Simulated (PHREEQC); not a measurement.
Part of a PHREEQC output (ion-association model, wateq4f.dat) (species under 1e-09 mol/kgw left out):

```
Initial solution 1.

-----------------------------Solution composition------------------------------

	Elements           Molality       Moles

	C(4)              2.100e-03   2.100e-03
	N(-3)             3.420e-03   3.420e-03
	Na                1.004e+00   1.004e+00
	S(-2)             1.400e-02   1.400e-02
	S(6)              9.907e-01   9.907e-01

----------------------------Description of solution----------------------------

                                       pH  =   0.644      Charge balance
                                       pe  =   4.000
                        Activity of water  =   0.963
                 Ionic strength (mol/kgw)  =   1.388e+00
                       Mass of water (kg)  =   1.000e+00
                 Total alkalinity (eq/kg)  =  -9.739e-01
                       Total CO2 (mol/kg)  =   2.100e-03
                       Temperature (°C)  =   4.20
                  Electrical balance (eq)  =   6.106e-16
 Percent error, 100*(Cat-|An|)/(Cat+|An|)  =   0.00
                               Iterations  =  11
                                  Total H  = 1.120280e+02
                                  Total O  = 5.947306e+01

---------------------------------Redox couples---------------------------------

	Redox couple             pe  Eh (volts)

	S(-2)/S(6)           4.7538      0.2616

----------------------------Distribution of species----------------------------

                                               Log       Log       Log    mole V
   Species          Molality    Activity  Molality  Activity     Gamma  cm³/mol

   H+              3.069e-01   2.271e-01    -0.513    -0.644    -0.131      0.00
   H2O             5.551e+01   9.627e-01     1.744    -0.017     0.000     18.02
C(4)          2.100e-03
   CO2             2.100e-03   2.891e-03    -2.678    -2.539     0.139     (0)
   HCO3-           5.651e-09   3.653e-09    -8.248    -8.437    -0.190     (0)
N(-3)         3.420e-03
   NH4+            2.290e-03   1.988e-03    -2.640    -2.702    -0.061     (0)
   NH4SO4-         1.130e-03   7.139e-04    -2.947    -3.146    -0.199     (0)
Na            1.004e+00
   Na+             8.803e-01   6.594e-01    -0.055    -0.181    -0.126     (0)
   NaSO4-          1.237e-01   7.994e-02    -0.908    -1.097    -0.190     (0)
S(-2)         1.400e-02
   H2S             1.400e-02   1.927e-02    -1.854    -1.715     0.139     (0)
   HS-             8.071e-09   4.555e-09    -8.093    -8.342    -0.248     (0)
S(6)          9.907e-01
   HSO4-           6.670e-01   4.080e-01    -0.176    -0.389    -0.213     (0)
   SO4-2           1.989e-01   2.787e-02    -0.701    -1.555    -0.853     (0)
   NaSO4-          1.237e-01   7.994e-02    -0.908    -1.097    -0.190     (0)
   NH4SO4-         1.130e-03   7.139e-04    -2.947    -3.146    -0.199     (0)

------------------------------Saturation indices-------------------------------

  Phase               SI** log IAP   log K(277 K,   1 atm)

  CO2(g)           -1.36     -2.54   -1.18  CO2
  H2(g)            -9.29    -12.34   -3.05  H2
  H2O(g)           -2.11     -0.02    2.09  H2O
  H2S(g)           -0.97     -1.72   -0.75  H2S
  Mirabilite        0.08     -2.08   -2.16  Na2SO4:10H2O
  Nahcolite        -7.87     -8.62   -0.75  NaHCO3
  Natron          -16.71    -18.89   -2.18  Na2CO3:10H2O
  NH3(g)          -14.21    -11.99    2.22  NH3
  O2(g)           -72.24    -74.95   -2.71  O2
  Sulfur            2.18    -13.28  -15.46  S
  Thenardite       -1.77     -1.92   -0.15  Na2SO4
  Thermonatrite   -19.02    -18.74    0.28  Na2CO3:H2O
  Trona           -27.57    -27.37    0.19  NaHCO3:Na2CO3:2H2O

**For a gas, SI = log10(fugacity). Fugacity = pressure * phi / 1 atm.
  For ideal gases, phi = 1.
```

Task: What share of the Na does its main species hold, and what mean charge does dissolved Na carry?

Result: Na+ holds 88 % of the Na; over all its species the charge per Na is 0.75.

Precipitation was switched off in this run. Examples of supersaturated solids here: Mirabilite. Others may be too. Ionic strength above about 0.7 mol/kgw puts this run outside the model's range. Away from 25 °C the constants follow the database's enthalpies or fits; those with neither stay at their 25 °C values. The polysulfide entries of wateq4f.dat were taken out for this run. Rows of some solids may be left out of the saturation table. The pe isn't typed and stays at its default of 4, so the indices of metals, sulfur and redox gases mean little. Solids whose constants lack an enthalpy keep their 25 °C log K in the table.
